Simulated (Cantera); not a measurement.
A perfectly stirred reactor is fed with C₂H₆ : O₂ : N₂ = 1 : 2.92 : 11 (molar parts), equivalence ratio 1.2, at 1000000 Pa; it is adiabatic with a 650 K inlet, and is followed from long to short residence time, starting on the burning branch (τ in s: 0.045, 0.016, 0.0055, 0.0019, 0.00067, 0.00024, 8.2e-05, 2.9e-05, 1e-05).

Computed with Cantera and GRI-Mech 3.0 (53 species, 325 reactions).

**Question.** Predict: blow-out, bracketed by the residence times tried; x(C₂H₆) at τ = 45.0 ms; x(O₂) at τ = 45.0 ms; x(NO) at τ = 45.0 ms; x(N₂O) at τ = 45.0 ms; x(H₂) at τ = 45.0 ms; x(C₂H₆) at τ = 0.670 ms; x(O₂) at τ = 0.670 ms; x(NO) at τ = 0.670 ms; x(N₂O) at τ = 0.670 ms; x(H₂) at τ = 0.670 ms.

**Answer.** 
| Item | Result |
|---|---|
| blow-out, bracketed by the residence times tried | burning at 29.0 µs, out at 10.0 µs |
| x(C₂H₆) at τ = 45.0 ms | 6.44e-8 |
| x(O₂) at τ = 45.0 ms | 0.000169 |
| x(NO) at τ = 45.0 ms | 0.000505 |
| x(N₂O) at τ = 45.0 ms | 8.55e-8 |
| x(H₂) at τ = 45.0 ms | 0.0204 |
| x(C₂H₆) at τ = 0.670 ms | 3.47e-6 |
| x(O₂) at τ = 0.670 ms | 0.00129 |
| x(NO) at τ = 0.670 ms | 0.000620 |
| x(N₂O) at τ = 0.670 ms | 1.99e-7 |
| x(H₂) at τ = 0.670 ms | 0.0211 |
